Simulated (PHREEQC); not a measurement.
**Brine (model solution)**

A solution holds 72 mmol/kgw Na2CO3, 8.2 mmol/kgw MgSO4 and 3.3 mmol/kgw NaCl, at 25 °C. Closed to the air; pH follows from the charge balance.

Equilibrium calculation in PHREEQC: Pitzer model, pitzer.dat.

No solid was allowed to form.

### Question
Predict the pH, specific conductance.

### Answer
pH 11.24; specific conductance 12900 µS/cm.

### Question
In which forms is C present?

### Answer
CO3-2 89 %, MgCO3 7.7 %, HCO3- 3.7 % of the C.

Examples of supersaturated solids here: Brucite, Magnesite (slow to form). Others may be too.
